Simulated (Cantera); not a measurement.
Predominance diagram of Cu at 627 °C against the partial pressures of O2 and F2 (log10, bar). Cantera with NASA thermochemical tables; ideal gases at 1 bar, condensed phases pure. Candidates: Cu(s), CuF2(s), CuO(s), Cu2O(s). Only these pure phases compete in this equilibrium. 

**Question.** Which phase is stable at these pairs, and which metal-bearing vapour leads over it? (-4.5, -5.5); (-8.9, 1); (-16.7, -18.5); (-6.7, -25); (-20, -15.2); (-14.5, -2.2); (-10.1, -15.2)

**Answer.** 
```csv
log p(O2),log p(F2),phase,chief vapour,log p (bar)
-4.5,-5.5,CuF2(s),CuF2,-6.4
-8.9,1,CuF2(s),CuF2,-6.4
-16.7,-18.5,CuF2(s),CuF2,-6.4
-6.7,-25,Cu2O(s),CuF,-8.4
-20,-15.2,CuF2(s),CuF2,-6.4
-14.5,-2.2,CuF2(s),CuF2,-6.4
-10.1,-15.2,CuF2(s),CuF2,-6.4
```
